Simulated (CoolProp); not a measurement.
A single-stage vapour-compression cycle with the fluid: evaporating at 195.15 K (dew point), condensing at 244.15 K (bubble point), superheat 2 K, subcooling 5 K, compressor efficiency 0.85, no pressure losses. The same conditions are run with several fluids, on thermodynamics alone (safety and materials aside).

Model: reference Helmholtz-energy equation of state of each fluid (ethylene: Smukala 2000; propane: Lemmon 2009; CHF3 (R23): Penoncello 2003; R125: Lemmon 2005; nitrous oxide: Lemmon 2006; propylene: Lemmon 2013), in CoolProp.

Problem. Rank ethylene, propane, CHF3 (R23), R125, nitrous oxide, propylene by cooling COP, highest first.

Solution. propane (2.90), propylene (2.88), R125 (2.83), CHF3 (R23) (2.69), nitrous oxide (2.65), ethylene (2.56)

| fluid | pressure ratio | discharge temperature (K) | refrigerating effect (kJ/kg) | volumetric capacity (kJ/m³) |
|---|---|---|---|---|
| ethylene | 5.36 | 302.5 | 325 | 2250 |
| propane | 11.7 | 288.3 | 367 | 148 |
| CHF3 (R23) | 8.20 | 305.7 | 180 | 1020 |
| R125 | 13.4 | 270.3 | 132 | 174 |
| nitrous oxide | 7.46 | 332.6 | 285 | 1450 |
| propylene | 11.1 | 297.6 | 378 | 194 |
